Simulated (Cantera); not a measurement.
Charge: 1 mol SiC, 0.48 mol CO₂, 420 mol N₂, equilibrated at 1352 °C.

Equilibrium computed with Cantera from the NASA thermochemical tables; the gas is ideal and each condensed phase is pure. Candidate condensed phases: C, Si, SiC, SiO₂, Si₂N₂O, Si₃N₄; 34 gas species. Mutual solubility and eutectic melting of coexisting phases are not modelled. Kinetics and transport are ignored.

x: gas mole fraction; n: condensed amount in mol.

```csv
P (Pa),x N₂,x CO,x Si,x SiO,x SiC₂,x Si₂C,n C(graphite),n SiC(s),n Si₂N₂O(s)
0.100,0.996,0.00227,0.00186,7.20e-6,8.71e-6,7.00e-6,0.311,0.201,0
1.50,0.997,[?],[?],[?],[?],[?],0,[?],0
22,0.998,0.00175,8.25e-5,0.000528,4.06e-9,3.10e-7,0,0.742,0
320,0.998,0.00171,[?],0.000567,[?],[?],0,0.759,0
4600,0.998,0.00188,1.44e-7,7.55e-5,5.32e-11,5.42e-10,0,0.691,0.139
68000,0.999,0.00109,1.63e-9,2.07e-6,7.62e-12,3.65e-12,1.02,0,0.500
1000000,0.999,0.00110,7.54e-12,1.41e-7,<1e-12,<1e-12,1.02,0,0.500
```

Question: What belongs in the gaps?

Answer: 
- 320, x Si: 5.95e-6
- 320, x SiC₂: 2.67e-10
- 320, x Si₂C: 2.23e-8
- 1.50, x CO: 0.00207
- 1.50, x Si: 0.000708
- 1.50, x SiO: 0.000213
- 1.50, x SiC₂: 1.02e-7
- 1.50, x Si₂C: 2.66e-6
- 1.50, n SiC(s): 0.609
